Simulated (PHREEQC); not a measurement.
Part of a PHREEQC output (ion-association model, phreeqc.dat) (species under 1e-09 mol/kgw left out):

```
Initial solution 1.

-----------------------------Solution composition------------------------------

	Elements           Molality       Moles

	Cl                1.980e-01   1.980e-01
	Mg                9.900e-02   9.900e-02
	S(6)              2.370e-02   2.370e-02
	Zn                2.000e-02   2.000e-02

----------------------------Description of solution----------------------------

                                       pH  =   2.322      Charge balance
                                       pe  =   4.000
    Specific Conductance (µS/cm,  25°C)  = 19730
                        Density (g/cm³)  =   1.00829
                               Volume (L)  =   1.00469
                        Activity of water  =   0.994
                 Ionic strength (mol/kgw)  =   3.251e-01
                       Mass of water (kg)  =   1.000e+00
                 Total alkalinity (eq/kg)  =  -7.400e-03
                       Temperature (°C)  =  25.00
                  Electrical balance (eq)  =   1.095e-10
 Percent error, 100*(Cat-|An|)/(Cat+|An|)  =   0.00
                               Iterations  =  10
                                  Total H  = 1.110198e+02
                                  Total O  = 5.560102e+01

----------------------------Distribution of species----------------------------

                                               Log       Log       Log    mole V
   Species          Molality    Activity  Molality  Activity     Gamma  cm³/mol

   H+              6.107e-03   4.759e-03    -2.214    -2.322    -0.108      0.00
   H2O             5.551e+01   9.944e-01     1.744    -0.002     0.000     18.07
Cl            1.980e-01
   Cl-             1.954e-01   1.328e-01    -0.709    -0.877    -0.168     18.57
   ZnCl+           2.079e-03   1.418e-03    -2.682    -2.848    -0.166    -14.77
   ZnCl2           1.830e-04   1.972e-04    -3.738    -3.705     0.033    102.03
   ZnCl3-          4.311e-05   2.940e-05    -4.365    -4.532    -0.166     14.97
   ZnCl4-2         7.804e-06   1.957e-06    -5.108    -5.708    -0.601    148.25
   ZnOHCl          3.382e-09   3.645e-09    -8.471    -8.438     0.033     (0)
Mg            9.900e-02
   Mg+2            8.698e-02   2.701e-02    -1.061    -1.569    -0.508    -20.74
   MgSO4           1.202e-02   1.295e-02    -1.920    -1.888     0.033      5.84
S(6)          2.370e-02
   MgSO4           1.202e-02   1.295e-02    -1.920    -1.888     0.033      5.84
   SO4-2           8.405e-03   2.046e-03    -2.075    -2.689    -0.614     16.54
   ZnSO4           1.765e-03   1.902e-03    -2.753    -2.721     0.033     21.71
   HSO4-           1.293e-03   9.466e-04    -2.888    -3.024    -0.135     40.76
   Zn(SO4)2-2      1.101e-04   3.162e-05    -3.958    -4.500    -0.542     -8.69
Zn            2.000e-02
   Zn+2            1.581e-02   3.966e-03    -1.801    -2.402    -0.601    -24.34
   ZnCl+           2.079e-03   1.418e-03    -2.682    -2.848    -0.166    -14.77
   ZnSO4           1.765e-03   1.902e-03    -2.753    -2.721     0.033     21.71
   ZnCl2           1.830e-04   1.972e-04    -3.738    -3.705     0.033    102.03
   Zn(SO4)2-2      1.101e-04   3.162e-05    -3.958    -4.500    -0.542     -8.69
   ZnCl3-          4.311e-05   2.940e-05    -4.365    -4.532    -0.166     14.97
   ZnCl4-2         7.804e-06   1.957e-06    -5.108    -5.708    -0.601    148.25
   ZnOHCl          3.382e-09   3.645e-09    -8.471    -8.438     0.033     (0)
   ZnOH+           1.241e-09   9.085e-10    -8.906    -9.042    -0.135     (0)

------------------------------Saturation indices-------------------------------

  Phase               SI** log IAP   log K(298 K,   1 atm)

  H2(g)           -12.69    -15.79   -3.10  H2
  H2O(g)           -1.51     -0.00    1.50  H2O
  O2(g)           -57.90    -60.80   -2.89  O2
  Zn(OH)2(e)       -9.26      2.24   11.50  Zn(OH)2

**For a gas, SI = log10(fugacity). Fugacity = pressure * phi / 1 atm.
  For ideal gases, phi = 1.
```

Question: What share of the S does its main species hold, and what mean charge does dissolved S carry?

Answer: MgSO4 holds 51 % of the S; over all its species the charge per S is -0.77.

Precipitation was switched off in this run. Rows of some solids may be left out of the saturation table. The pe isn't typed and stays at its default of 4, so the indices of metals, sulfur and redox gases mean little.
